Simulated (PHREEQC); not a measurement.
PHREEQC input (ion-association model, wateq4f.dat):

```
SOLUTION 1
  temp 20
  units mmol/kgw
  pH 7 charge
  N(5) 2.4
  Cu(2) 1.2
  B 7.5
  C(4) 1 CO2(g) -3.5
END
```

Output (species under 1e-12 mol/kgw left out):

```
Initial solution 1.

-----------------------------Solution composition------------------------------

	Elements           Molality       Moles

	B                 7.500e-03   7.500e-03
	C(4)              1.374e-05   1.374e-05  Equilibrium with CO2(g)
	Cu(2)             1.200e-03   1.200e-03
	N(5)              2.400e-03   2.400e-03

----------------------------Description of solution----------------------------

                                       pH  =   5.219      Charge balance
                                       pe  =   4.000
                        Activity of water  =   1.000
                 Ionic strength (mol/kgw)  =   3.598e-03
                       Mass of water (kg)  =   1.000e+00
                 Total alkalinity (eq/kg)  =   8.355e-14
                       Total CO2 (mol/kg)  =   1.374e-05
                       Temperature (°C)  =  20.00
                  Electrical balance (eq)  =   1.450e-13
 Percent error, 100*(Cat-|An|)/(Cat+|An|)  =   0.00
                               Iterations  =  11
                                  Total H  = 1.110349e+02
                                  Total O  = 5.553595e+01

----------------------------Distribution of species----------------------------

                                               Log       Log       Log    mole V
   Species          Molality    Activity  Molality  Activity     Gamma  cm³/mol

   H+              6.415e-06   6.046e-06    -5.193    -5.219    -0.026      0.00
   OH-             1.199e-09   1.123e-09    -8.921    -8.950    -0.028     (0)
   H2O             5.551e+01   9.998e-01     1.744    -0.000     0.000     18.05
B             7.500e-03
   H3BO3           7.499e-03   7.506e-03    -2.125    -2.125     0.000     (0)
   H2BO3-          6.959e-07   6.511e-07    -6.157    -6.186    -0.029     (0)
C(4)          1.374e-05
   CO2             1.238e-05   1.239e-05    -4.907    -4.907     0.000     (0)
   HCO3-           9.061e-07   8.506e-07    -6.043    -6.070    -0.027     (0)
   CuHCO3+         4.235e-07   3.970e-07    -6.373    -6.401    -0.028     (0)
   CuCO3           2.961e-08   2.964e-08    -7.529    -7.528     0.000     (0)
   CO3-2           7.628e-12   5.926e-12   -11.118   -11.227    -0.110     (0)
Cu(2)         1.200e-03
   Cu+2            1.196e-03   9.313e-04    -2.922    -3.031    -0.109     (0)
   CuOH+           1.643e-06   1.540e-06    -5.784    -5.812    -0.028     (0)
   Cu2(OH)2+2      8.114e-07   6.265e-07    -6.091    -6.203    -0.112     (0)
   Cu(OH)2         5.317e-07   5.322e-07    -6.274    -6.274     0.000     (0)
   CuHCO3+         4.235e-07   3.970e-07    -6.373    -6.401    -0.028     (0)
   CuCO3           2.961e-08   2.964e-08    -7.529    -7.528     0.000     (0)
N(5)          2.400e-03
   NO3-            2.400e-03   2.247e-03    -2.620    -2.648    -0.029     (0)

------------------------------Saturation indices-------------------------------

  Phase               SI** log IAP   log K(293 K,   1 atm)

  Azurite          -4.50     -0.36    4.14  Cu3(OH)2(CO3)2
  CO2(g)           -3.50     -4.91   -1.41  CO2
  Cu(OH)2          -1.42      7.41    8.83  Cu(OH)2
  Cu2(OH)3NO3      -2.51      6.95    9.46  Cu2(OH)3NO3
  CuCO3            -4.63    -14.26   -9.63  CuCO3
  H2(g)           -18.44    -21.57   -3.13  H2
  H2O(g)           -1.64     -0.00    1.64  H2O
  Malachite        -1.87      3.52    5.40  Cu2(OH)2CO3
  O2(g)           -48.04    -50.89   -2.85  O2
  Tenorite         -0.40      7.41    7.81  CuO

**For a gas, SI = log10(fugacity). Fugacity = pressure * phi / 1 atm.
  For ideal gases, phi = 1.
```

Precipitation was switched off in this run. Rows of some solids may be left out of the saturation table. The pe isn't typed and stays at its default of 4, so the indices of metals, sulfur and redox gases mean little.
